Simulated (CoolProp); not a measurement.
A single-stage vapour-compression cycle with R1123: evaporating at 205.15 K (dew point), condensing at 236.15 K (bubble point), superheat 8 K, subcooling 0 K, compressor efficiency 0.85, no pressure losses. Each further row changes one setting.

Values from CoolProp's reference Helmholtz-energy equation of state, Akasaka 2020.

```csv
case,cooling COP,pressure ratio,discharge temperature (K),refrigerating effect (kJ/kg),volumetric capacity (kJ/m³)
as stated,4.88,4.33,271.3,196,654
evaporating temperature 210.15 K,6.09,3.31,265.8,199,856
condensing temperature 231.15 K,5.94,3.53,262.9,202,677
subcooling 5 K,5.04,4.33,271.3,202,677
superheat 18 K,4.82,4.33,281.9,203,645
compressor efficiency 0.75,4.30,4.33,277.7,196,654
```
